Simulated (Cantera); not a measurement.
Dilute partial oxidation

An isothermal, constant-pressure homogeneous reactor starts with 0.477 % C2H4, 0.218 % O2, 99.3 % N2, equivalence ratio 6.5, at 1523 K and 6.50 bar.

Computed with Cantera and GRI-Mech 3.0 (53 species, 325 reactions). GRI-Mech 3.0 was tuned for natural gas; its chemistry of ethylene as a main component is partial and can be far from experiment. GRI-Mech 3.0 stops at C3 and has no aromatics, soot or wall deposition, so with more carbon than oxygen in the feed, carbon stays in small species such as C2H2 where larger ones or solid carbon would form.

```csv
t (s),x C2H4,x O2,x H2,x H2O2,x NO
1.00e-6,0.00477,0.00218,1.50e-7,<1e-12,<1e-12
8.92e-6,0.00477,0.00218,1.37e-6,<1e-12,<1e-12
7.95e-5,0.00425,0.00205,0.000394,7.86e-9,9.39e-9
0.000709,0.000630,0.000543,0.00353,8.90e-10,3.42e-7
0.00632,5.21e-5,0.000123,0.00391,9.92e-11,1.94e-7
0.0564,1.94e-5,1.01e-5,0.00388,3.39e-12,1.19e-7
0.503,1.94e-5,5.93e-11,0.00406,<1e-12,4.02e-8
4.49,2.14e-5,<1e-12,0.00475,<1e-12,5.26e-9
40.0,2.37e-5,<1e-12,0.00625,<1e-12,8.61e-10
```
x: mole fraction; the columns are a selection and need not sum to one.

Equilibrium at this temperature and pressure: C2H4 9.66e-7, O2 <1e-12, H2 0.00687, H2O2 <1e-12, NO <1e-12 (gas phase only).
